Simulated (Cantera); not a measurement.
Source: NASA polynomial tables (part measured, part estimated), evaluated in Cantera. Values are per mole of reaction as written; species without (g) are pure solids or liquids, kept so even where they would boil at 1 bar. VO: taken at fixed stoichiometry.

Task: Between 675 and 1475 K, where is each reaction favourable under standard conditions?
- 2 VO + 2 OH(g) ⇌ H₂(g) + 2 VO₂(g)
- 4 VO₂(g) + 2 NH₃(g) ⇌ 2 NO(g) + 3 H₂(g) + 2 V₂O₃

Result: 
- 2 VO + 2 OH(g) ⇌ H₂(g) + 2 VO₂(g): ΔG° is 180 kJ at 675 K and 43 kJ at 1475 K; it stays positive (K < 1). ΔH° is 272 kJ and ΔS° 156 J/K at 1475 K.
- 4 VO₂(g) + 2 NH₃(g) ⇌ 2 NO(g) + 3 H₂(g) + 2 V₂O₃: ΔG° is -957 kJ at 675 K and -716 kJ at 1475 K; it stays negative (K > 1). ΔH° is -1109 kJ and ΔS° -266 J/K at 1475 K.
